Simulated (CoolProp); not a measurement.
A single-stage vapour-compression cycle with the fluid: evaporating at 307.15 K (dew point), condensing at 334.15 K (bubble point), superheat 2 K, subcooling 5 K, compressor efficiency 0.8, no pressure losses. The same conditions are run with several fluids, on thermodynamics alone (safety and materials aside).

Computed with CoolProp (reference Helmholtz-energy equation of state of each fluid (R143a: Lemmon and Jacobsen 2000; R1234yf: Lemmon 2022; methanol: de Reuck 1993; carbonyl sulfide: Lemmon 2006; chloromethane (R40): Thol 2014; dimethyl ether: Wu 2011)).

Task: Rank R143a, R1234yf, methanol, carbonyl sulfide, chloromethane (R40), dimethyl ether by cooling COP, highest first.

Result: methanol (8.57), chloromethane (R40) (8.25), dimethyl ether (8.16), carbonyl sulfide (7.75), R1234yf (7.50), R143a (6.75)

```csv
fluid,pressure ratio,discharge temperature (K),refrigerating effect (kJ/kg),volumetric capacity (kJ/m³)
R143a,1.85,343.4,109,7980
R1234yf,1.93,337.1,107,5170
methanol,3.30,387.4,1100,377
carbonyl sulfide,1.79,357.6,204,9340
chloromethane (R40),1.96,362.0,328,5460
dimethyl ether,1.95,345.1,334,5250
```
